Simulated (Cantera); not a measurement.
An adiabatic, constant-volume homogeneous reactor starts with C2H4 : O2 : N2 = 1 : 1.36 : 5.13 (molar parts), at 1550 K and 0.460 bar.

Detailed kinetics in Cantera: GRI-Mech 3.0 (53 species, 325 reactions). GRI-Mech 3.0 was tuned for natural gas; its chemistry of ethylene as a main component is partial and can be far from experiment. Above 3000 K some thermodynamic fits are extrapolated.

x: mole fraction; the columns are a selection and need not sum to one.

| t (s) | T (K) | P (bar) | x C2H4 | x O2 | x C2H6 | x CH2 | x OH | x HO2 | x CH2CO |
|---|---|---|---|---|---|---|---|---|---|
| 9.00e-6 | 1550 | 0.460 | 0.133 | 0.182 | <1e-12 | 1.22e-11 | 3.14e-8 | 3.99e-7 | 4.48e-7 |
| 2.86e-5 | 1551 | 0.461 | 0.133 | 0.181 | 2.50e-7 | 1.20e-7 | 2.61e-5 | 0.000256 | 0.000320 |
| 9.11e-5 | 3096 | 1.13 | … | … | 1.30e-12 | … | … | … | … |
| 0.000290 | 2942 | 1.09 | <1e-12 | … | <1e-12 | 3.61e-11 | 0.00521 | 1.32e-7 | <1e-12 |
| 0.000921 | 2911 | 1.08 | <1e-12 | 0.000185 | <1e-12 | 2.38e-11 | 0.00554 | 1.40e-7 | <1e-12 |
| 0.00293 | 2911 | 1.08 | <1e-12 | 0.000185 | <1e-12 | 2.37e-11 | 0.00555 | 1.41e-7 | <1e-12 |
| 0.00932 | 2911 | 1.08 | <1e-12 | 0.000185 | <1e-12 | 2.37e-11 | 0.00555 | 1.41e-7 | <1e-12 |
| 0.0297 | 2911 | 1.08 | <1e-12 | 0.000185 | <1e-12 | 2.37e-11 | 0.00555 | 1.41e-7 | <1e-12 |
| 0.0943 | 2911 | 1.08 | <1e-12 | 0.000185 | <1e-12 | 2.37e-11 | 0.00555 | 1.41e-7 | <1e-12 |
| 0.300 | 2911 | 1.08 | <1e-12 | 0.000185 | <1e-12 | 2.37e-11 | 0.00555 | 1.41e-7 | <1e-12 |

Task: Complete the blanks.

Result: 
- 9.11e-5, x C2H4: 1.63e-9
- 9.11e-5, x O2: 5.23e-5
- 9.11e-5, x CH2: 1.94e-6
- 9.11e-5, x OH: 0.00338
- 9.11e-5, x HO2: 6.95e-8
- 9.11e-5, x CH2CO: 1.28e-7
- 0.000290, x O2: 0.000156
